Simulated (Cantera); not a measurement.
A closed system holds: 1 mol (CH3)2SiCl2, 0.47 mol HCl, 1.7 mol H2.

Points: T (K) = 900, 1000, 1100, 1200, 1300, 1400, 1500, 1600, 1700, 1800, 1900, 2000; P (Pa) = 100, 220, 460, 1000, 2200, 4600, 10000, 22000, 46000, 100000.

Cantera's Mixture.equilibrate('TP', solver="vcs", rtol=1e-11, max_steps=5000) on the NASA tables stopped like this:

```
ERROR: FAILURE its = 5001!

*******************************************************************************
CanteraError thrown by MultiPhase::equilibrate:
VCS solver failed. Return code: -1
*******************************************************************************
```

### Question
What got this run through?

### Answer
This is not unique; one that fits is The failure is numerical, not chemical. The same input converged with solver="gibbs", rtol=1e-10, max_steps=50000, and the result passed a check of the equilibrium conditions:
```
    900        100  C(gr) + SiC(b)
   1000        100  C(gr) + SiC(b)
   1100        100  C(gr) + SiC(b)
   1200        100  C(gr) + SiC(b)
   1300        100  C(gr) + SiC(b)
   1400        100  C(gr) + SiC(b)
   1500        100  C(gr) + SiC(b)
   1600        100  C(gr) + SiC(b)
   1700        100  C(gr) + SiC(b)
   1800        100  C(gr) + SiC(b)
   1900        100  C(gr) + SiC(b)
   2000        100  C(gr) + SiC(b)
    900        220  C(gr) + SiC(b)
   1000        220  C(gr) + SiC(b)
   1100        220  C(gr) + SiC(b)
   1200        220  C(gr) + SiC(b)
   1300        220  C(gr) + SiC(b)
   1400        220  C(gr) + SiC(b)
   1500        220  C(gr) + SiC(b)
   1600        220  C(gr) + SiC(b)
   1700        220  C(gr) + SiC(b)
   1800        220  C(gr) + SiC(b)
   1900        220  C(gr) + SiC(b)
   2000        220  C(gr) + SiC(b)
    900        460  C(gr) + SiC(b)
   1000        460  C(gr) + SiC(b)
   1100        460  C(gr) + SiC(b)
   1200        460  C(gr) + SiC(b)
   1300        460  C(gr) + SiC(b)
   1400        460  C(gr) + SiC(b)
   1500        460  C(gr) + SiC(b)
   1600        460  C(gr) + SiC(b)
   1700        460  C(gr) + SiC(b)
   1800        460  C(gr) + SiC(b)
   1900        460  C(gr) + SiC(b)
   2000        460  C(gr) + SiC(b)
    900       1000  C(gr) + SiC(b)
   1000       1000  C(gr) + SiC(b)
   1100       1000  C(gr) + SiC(b)
   1200       1000  C(gr) + SiC(b)
   1300       1000  C(gr) + SiC(b)
   1400       1000  C(gr) + SiC(b)
   1500       1000  C(gr) + SiC(b)
   1600       1000  C(gr) + SiC(b)
   1700       1000  C(gr) + SiC(b)
   1800       1000  C(gr) + SiC(b)
   1900       1000  C(gr) + SiC(b)
   2000       1000  C(gr) + SiC(b)
    900       2200  C(gr) + SiC(b)
   1000       2200  C(gr) + SiC(b)
   1100       2200  C(gr) + SiC(b)
   1200       2200  C(gr) + SiC(b)
   1300       2200  C(gr) + SiC(b)
   1400       2200  C(gr) + SiC(b)
   1500       2200  C(gr) + SiC(b)
   1600       2200  C(gr) + SiC(b)
   1700       2200  C(gr) + SiC(b)
   1800       2200  C(gr) + SiC(b)
   1900       2200  C(gr) + SiC(b)
   2000       2200  C(gr) + SiC(b)
    900       4600  C(gr) + SiC(b)
   1000       4600  C(gr) + SiC(b)
   1100       4600  C(gr) + SiC(b)
   1200       4600  C(gr) + SiC(b)
   1300       4600  C(gr) + SiC(b)
   1400       4600  C(gr) + SiC(b)
   1500       4600  C(gr) + SiC(b)
   1600       4600  C(gr) + SiC(b)
   1700       4600  C(gr) + SiC(b)
   1800       4600  C(gr) + SiC(b)
   1900       4600  C(gr) + SiC(b)
   2000       4600  C(gr) + SiC(b)
    900      1e+04  C(gr) + SiC(b)
   1000      1e+04  C(gr) + SiC(b)
   1100      1e+04  C(gr) + SiC(b)
   1200      1e+04  C(gr) + SiC(b)
   1300      1e+04  C(gr) + SiC(b)
   1400      1e+04  C(gr) + SiC(b)
   1500      1e+04  C(gr) + SiC(b)
   1600      1e+04  C(gr) + SiC(b)
   1700      1e+04  C(gr) + SiC(b)
   1800      1e+04  C(gr) + SiC(b)
   1900      1e+04  C(gr) + SiC(b)
   2000      1e+04  C(gr) + SiC(b)
    900    2.2e+04  C(gr) + SiC(b)
   1000    2.2e+04  C(gr) + SiC(b)
   1100    2.2e+04  C(gr) + SiC(b)
   1200    2.2e+04  C(gr) + SiC(b)
   1300    2.2e+04  C(gr) + SiC(b)
   1400    2.2e+04  C(gr) + SiC(b)
   1500    2.2e+04  C(gr) + SiC(b)
   1600    2.2e+04  C(gr) + SiC(b)
   1700    2.2e+04  C(gr) + SiC(b)
   1800    2.2e+04  C(gr) + SiC(b)
   1900    2.2e+04  C(gr) + SiC(b)
   2000    2.2e+04  C(gr) + SiC(b)
    900    4.6e+04  C(gr) + SiC(b)
   1000    4.6e+04  C(gr) + SiC(b)
   1100    4.6e+04  C(gr) + SiC(b)
   1200    4.6e+04  C(gr) + SiC(b)
   1300    4.6e+04  C(gr) + SiC(b)
   1400    4.6e+04  C(gr) + SiC(b)
   1500    4.6e+04  C(gr) + SiC(b)
   1600    4.6e+04  C(gr) + SiC(b)
   1700    4.6e+04  C(gr) + SiC(b)
   1800    4.6e+04  C(gr) + SiC(b)
   1900    4.6e+04  C(gr) + SiC(b)
   2000    4.6e+04  C(gr) + SiC(b)
    900      1e+05  C(gr) + SiC(b)
   1000      1e+05  C(gr) + SiC(b)
   1100      1e+05  C(gr) + SiC(b)
   1200      1e+05  C(gr) + SiC(b)
   1300      1e+05  C(gr) + SiC(b)
   1400      1e+05  C(gr) + SiC(b)
   1500      1e+05  C(gr) + SiC(b)
   1600      1e+05  C(gr) + SiC(b)
   1700      1e+05  C(gr) + SiC(b)
   1800      1e+05  C(gr) + SiC(b)
   1900      1e+05  C(gr) + SiC(b)
   2000      1e+05  C(gr) + SiC(b)
```

The gas is ideal and each condensed phase is pure. The feed counts by its element totals alone. The tables' values for SiCl3 are old estimates.
